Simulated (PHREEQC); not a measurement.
PHREEQC input (ion-association model, wateq4f.dat):

```
SOLUTION 1
  temp 20
  units mmol/kgw
  pH 7 charge
  B 1.3
  C(4) 3.8
  Na 7.6
  Cl 0.18
  Li 0.18
END
```

Output (species under 1e-12 mol/kgw left out):

```
Initial solution 1.

-----------------------------Solution composition------------------------------

	Elements           Molality       Moles

	B                 1.300e-03   1.300e-03
	C(4)              3.800e-03   3.800e-03
	Cl                1.800e-04   1.800e-04
	Li                1.800e-04   1.800e-04
	Na                7.600e-03   7.600e-03

----------------------------Description of solution----------------------------

                                       pH  =  10.438      Charge balance
                                       pe  =   4.000
                        Activity of water  =   1.000
                 Ionic strength (mol/kgw)  =   9.826e-03
                       Mass of water (kg)  =   1.000e+00
                 Total alkalinity (eq/kg)  =   7.600e-03
                       Total CO2 (mol/kg)  =   3.800e-03
                       Temperature (°C)  =  20.00
                  Electrical balance (eq)  =  -1.426e-17
 Percent error, 100*(Cat-|An|)/(Cat+|An|)  =  -0.00
                               Iterations  =   9
                                  Total H  = 1.110167e+02
                                  Total O  = 5.552172e+01

----------------------------Distribution of species----------------------------

                                               Log       Log       Log    mole V
   Species          Molality    Activity  Molality  Activity     Gamma  cm³/mol

   OH-             2.065e-04   1.862e-04    -3.685    -3.730    -0.045     (0)
   H+              3.986e-11   3.646e-11   -10.399   -10.438    -0.039      0.00
   H2O             5.551e+01   9.998e-01     1.744    -0.000     0.000     18.05
B             1.300e-03
   H2BO3-          1.224e-03   1.100e-03    -2.912    -2.959    -0.046     (0)
   H3BO3           7.628e-05   7.645e-05    -4.118    -4.117     0.001     (0)
C(4)          3.800e-03
   CO3-2           2.210e-03   1.492e-03    -2.656    -2.826    -0.171     (0)
   HCO3-           1.425e-03   1.292e-03    -2.846    -2.889    -0.043     (0)
   NaCO3-          1.595e-04   1.446e-04    -3.797    -3.840    -0.043     (0)
   NaHCO3          4.874e-06   4.885e-06    -5.312    -5.311     0.001     (0)
   CO2             1.132e-07   1.135e-07    -6.946    -6.945     0.001     (0)
Cl            1.800e-04
   Cl-             1.800e-04   1.623e-04    -3.745    -3.790    -0.045     (0)
Li            1.800e-04
   Li+             1.800e-04   1.634e-04    -3.745    -3.787    -0.042     (0)
Na            7.600e-03
   Na+             7.436e-03   6.725e-03    -2.129    -2.172    -0.044     (0)
   NaCO3-          1.595e-04   1.446e-04    -3.797    -3.840    -0.043     (0)
   NaHCO3          4.874e-06   4.885e-06    -5.312    -5.311     0.001     (0)

------------------------------Saturation indices-------------------------------

  Phase               SI** log IAP   log K(293 K,   1 atm)

  CO2(g)           -5.54     -6.95   -1.41  CO2
  H2(g)           -28.88    -32.00   -3.13  H2
  H2O(g)           -1.64     -0.00    1.64  H2O
  Halite           -7.53     -5.96    1.57  NaCl
  Nahcolite        -4.47     -5.06   -0.59  NaHCO3
  Natron           -5.66     -7.17   -1.51  Na2CO3:10H2O
  O2(g)           -27.16    -30.01   -2.85  O2
  Thermonatrite    -7.33     -7.17    0.16  Na2CO3:H2O
  Trona           -11.66    -12.23   -0.57  NaHCO3:Na2CO3:2H2O

**For a gas, SI = log10(fugacity). Fugacity = pressure * phi / 1 atm.
  For ideal gases, phi = 1.
```

No solid was allowed to form. Rows of some solids may be left out of the saturation table. The pe isn't typed and stays at its default of 4, so the indices of metals, sulfur and redox gases mean little.
